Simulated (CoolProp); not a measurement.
Acetone at 398.68 K and 0.133 MPa is throttled through a valve to 0.00805 MPa with no heat exchange. Each further row changes one setting.

Values from CoolProp's reference Helmholtz-energy equation of state, Lemmon 2006. It is a short technical equation, of lower accuracy than the large ones.

| case | temperature change (K) | final density (kg/m³) |
|---|---|---|
| as stated | -3.9 | 0.143 |
| outlet pressure 0.00242 MPa | -4.1 | 0.0429 |
| outlet pressure 0.0105 MPa | -3.8 | 0.186 |
